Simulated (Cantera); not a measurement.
Cantera run:

```python
import numpy as np
import cantera as ct

gas_names = """
    O2 N2
""".split()
cond_names = """
    Cr(cr) CrN(s) Cr2N(s) Cr2O3(s)
""".split()


# ... load() reads the species with a 1 bar reference pressure and builds the phases ...
species = {s.name: s for s in load("nasa_gas.yaml", gas_names) + load("nasa_condensed.yaml", cond_names)}
T = 1075
g = {n: (s.thermo.h(T) - T * s.thermo.s(T)) / (ct.gas_constant * T * np.log(10)) for n, s in species.items()}
valid = cond_names  # the entries whose range holds T


def stable(la, lb):
    # potentials (over RT ln 10) of the two non-metals from log10 p(O2) and log10 p(N2) in bar
    mu = {}
    mu["O"] = (g["O2"] + la) / 2
    mu["N"] = (g["N2"] + lb) / 2
    cost = {}
    for n in valid:
        c = species[n].composition
        cost[n] = (g[n] - sum(c.get(e, 0) * m for e, m in mu.items())) / c["Cr"]
    return min(cost, key=cost.get)


results = []
for lb in [1, -0.5, -1.9, -3.4, -4.8, -6.3, -7.8, -9.2, -10.7, -12.2, -13.6, -15.1, -16.5, -18]:
    row = [stable(la, lb) for la in [-41, -37.8, -34.7, -31.5, -28.4, -25.2, -22.1, -18.9, -15.8, -12.6, -9.5, -6.3, -3.2, 0]]
    results.append(row)
    print(f"{lb:6.1f}  " + " ".join(f"{valid.index(n):x}" for n in row))
print("key: " + ", ".join(f"{i:x} {n}" for i, n in enumerate(valid)))
```

It prints:

```
   1.0  1 1 1 1 1 1 3 3 3 3 3 3 3 3
  -0.5  1 1 1 1 1 3 3 3 3 3 3 3 3 3
  -1.9  1 1 1 1 1 3 3 3 3 3 3 3 3 3
  -3.4  2 2 2 2 2 3 3 3 3 3 3 3 3 3
  -4.8  0 0 0 0 0 3 3 3 3 3 3 3 3 3
  -6.3  0 0 0 0 0 3 3 3 3 3 3 3 3 3
  -7.8  0 0 0 0 0 3 3 3 3 3 3 3 3 3
  -9.2  0 0 0 0 0 3 3 3 3 3 3 3 3 3
 -10.7  0 0 0 0 0 3 3 3 3 3 3 3 3 3
 -12.2  0 0 0 0 0 3 3 3 3 3 3 3 3 3
 -13.6  0 0 0 0 0 3 3 3 3 3 3 3 3 3
 -15.1  0 0 0 0 0 3 3 3 3 3 3 3 3 3
 -16.5  0 0 0 0 0 3 3 3 3 3 3 3 3 3
 -18.0  0 0 0 0 0 3 3 3 3 3 3 3 3 3
key: 0 Cr(cr), 1 CrN(s), 2 Cr2N(s), 3 Cr2O3(s)
```

Cantera with NASA thermochemical tables; ideal gases at 1 bar, condensed phases pure.
